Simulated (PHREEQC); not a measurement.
Solution (5 °C): 0.011 mol/kgw HF, 0.00015 mol/kgw KF, 0.0036 mol/kgw H3PO4 and 0.0041 mol/kgw CO2. Closed to the air; pH follows from the charge balance.

Model: ion-association model, wateq4f.dat, run in PHREEQC.

| Quantity | Result |
|---|---|
| pH | 2.38 |
| ionic strength | 0.00458 mol/kgw |
| total alkalinity | -14.6 meq/kg |

| species | molality | activity | log γ |
|---|---|---|---|
| HF | 0.00830 | 0.00831 | 0.000 |
| H+ | 0.00443 | 0.00415 | -0.028 |
| CO2 | 0.00410 | 0.00410 | 0.000 |
| H2PO4- | 0.00250 | 0.00233 | -0.030 |
| F- | 0.00202 | 0.00188 | -0.031 |
| H3PO4 | 0.00110 | 0.00110 | 0.000 |
| H2F2 | 0.000358 | 0.000358 | 0.000 |
| K+ | 0.000150 | 0.000140 | -0.031 |

Precipitation was switched off in this run. wateq4f.dat counts part of the HF as a dimer, H2F2, which phreeqc.dat doesn't know; its constant is uncertain. H3PO4, which wateq4f.dat lacks, is added to it with the constant of phreeqc.dat. Constants without temperature data keep their 25 °C values here.
